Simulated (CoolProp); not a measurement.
The fluid at 298.15 K and 2.03 MPa is throttled through a valve to 0.817 MPa with no heat exchange. The same conditions are run with several fluids, on thermodynamics alone (safety and materials aside).

Values from CoolProp's reference Helmholtz-energy equation of state of each fluid (carbonyl sulfide: Lemmon 2006; acetone: Lemmon 2006; o-xylene: Zhou 2012; c-C4F8 (RC318): Platzer 1990; n-butane: Bücker 2006). The equations of Platzer and Polt are older, rougher fits.

| fluid | temperature change (K) | final phase | final density (kg/m³) |
|---|---|---|---|
| carbonyl sulfide | -17.1 | two-phase, vapour fraction 0.087 | 221 |
| acetone | +0.4 | liquid | 785 |
| o-xylene | [?] | liquid | 876 |
| c-C4F8 (RC318) | +0.2 | liquid | [?] |
| n-butane | [?] | liquid | 573 |

### Question
Fill in the missing entries.

### Answer

- o-xylene, temperature change (K): +0.6
- c-C4F8 (RC318), final density (kg/m³): 1500
- n-butane, temperature change (K): +0.3
